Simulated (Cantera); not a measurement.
Input (Python, Cantera) and output of one run.

```python
import numpy as np
import cantera as ct

gas_names = """
    C CN CO CO2 C2 CCN CNC C2N2 C2O C3 C3O2 C4 C4N2 C5 N NCO NO NO2 NO3 N2 N2O O O2 O3 Si SiC SiC2 SiN
    SiO SiO2 Si2 Si2C Si2N Si3
""".split()
cond_names = """
    C(gr) Si(cr) Si(L) SiC(b) SiO2(Lqz) SiO2(hqz) SiO2(L) Si2N2O(s) Si3N4(a)
""".split()


# ... load() reads the species with a 1 bar reference pressure and builds the phases ...
atoms = {
    'SiC': {'Si': 1, 'C': 1},
    'CO2': {'C': 1, 'O': 2},
    'N2': {'N': 2},
}
top_T = {'C(gr)': 4500, 'SiC(b)': 3050, 'Si2N2O(s)': 2100, 'Si3N4(a)': 2400}  # K; cautious upper limits of use, not melting points


# ... equilibrate(T, P, feed) seeds the gas with the atoms and calls Mixture.equilibrate('TP', solver="vcs", rtol=1e-11, max_steps=5000) ...
results = []
feed = {'SiC': 1, 'CO2': 0.089, 'N2': 73}  # mol
P = 1100  # Pa
for T in [975, 1050, 1125, 1200, 1275, 1350, 1425]:
    mix = equilibrate(T, P, feed)
    results.append((T, P, feed, dict(zip(mix.species_names, mix.species_moles))))
    x = sorted(zip(gas.X, gas.species_names), reverse=True)
    print(f"T = {T:g} K  P = {P:g} Pa  gas = {mix.phase_moles(0):.4g} mol")
    print("   x: " + "  ".join(f"{s} {v:.3e}" for v, s in x if v > 0.001))
    print("   condensed (mol): " + ("  ".join(f"{mix.phase(i).name} {mix.phase_moles(i):.4g}"
          for i in range(1, mix.n_phases) if mix.phase_moles(i) > 1e-12) or "none"))
```

It prints:

```
T = 975 K  P = 1100 Pa  gas = 72.39 mol
   x: N2 1.000e+00
   condensed (mol): C(gr) 1.089  Si2N2O(s) 0.178  Si3N4(a) 0.2147
T = 1050 K  P = 1100 Pa  gas = 72.39 mol
   x: N2 1.000e+00
   condensed (mol): C(gr) 1.089  Si2N2O(s) 0.178  Si3N4(a) 0.2147
T = 1125 K  P = 1100 Pa  gas = 72.39 mol
   x: N2 1.000e+00
   condensed (mol): C(gr) 1.089  Si2N2O(s) 0.178  Si3N4(a) 0.2147
T = 1200 K  P = 1100 Pa  gas = 72.39 mol
   x: N2 1.000e+00
   condensed (mol): C(gr) 1.089  Si2N2O(s) 0.1778  Si3N4(a) 0.2148
T = 1275 K  P = 1100 Pa  gas = 72.39 mol
   x: N2 1.000e+00
   condensed (mol): C(gr) 1.088  Si2N2O(s) 0.1767  Si3N4(a) 0.2155
T = 1350 K  P = 1100 Pa  gas = 72.4 mol
   x: N2 9.999e-01
   condensed (mol): C(gr) 1.082  Si2N2O(s) 0.171  Si3N4(a) 0.2194
T = 1425 K  P = 1100 Pa  gas = 73.03 mol
   x: N2 9.986e-01  CO 1.392e-03
   condensed (mol): C(gr) 0.1399  SiC(b) 0.8475  Si2N2O(s) 0.07619
```

Cantera equilibrium calculation (NASA polynomials, part measured and part estimated; ideal gas, pure solids and liquids). N2 is the only nitrogen source here; it is nearly inert below about 1500 K, so the nitride shown seldom forms there in practice. Mutual solubility and eutectic melting of coexisting phases are not modelled.
